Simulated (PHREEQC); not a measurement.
0.1 mol of Quartz (SiO2) reacts with 1 kg of water at 10 °C by the database's rate law, with 22 m² per mol, salt factor 1. O2 is buffered at 0.21 atm. CO2 from the air is kept out. Nothing may precipitate in this run.

Base run: PHREEQC, ion-association model, phreeqc.dat. Each further column changes one thing. The table gives dissolved Si (mol/kgw).

| time (s) | base | surface area ten times larger | temperature from 10 to 25 °C |
|---|---|---|---|
| 100000 | 6.53e-10 | 6.53e-9 | 4.47e-9 |
| 158000 | 1.03e-9 | 1.03e-8 | 7.06e-9 |
| 398000 | 2.60e-9 | 2.60e-8 | 1.78e-8 |
| 631000 | 4.12e-9 | 4.12e-8 | 2.82e-8 |
| 1000000 | 6.53e-9 | 6.53e-8 | 4.47e-8 |
| 2510000 | 1.64e-8 | 1.64e-7 | 1.12e-7 |
| 3980000 | 2.60e-8 | 2.59e-7 | 1.78e-7 |
| 1.00e7 | 6.53e-8 | 6.49e-7 | 4.46e-7 |
| 1.58e7 | 1.03e-7 | 1.02e-6 | 7.03e-7 |
| 2.51e7 | 1.64e-7 | 1.62e-6 | 1.12e-6 |
| 6.31e7 | 4.11e-7 | 3.98e-6 | 2.78e-6 |
| 1.00e8 | 6.49e-7 | 6.19e-6 | 4.37e-6 |

Constants without temperature data keep their 25 °C values here.
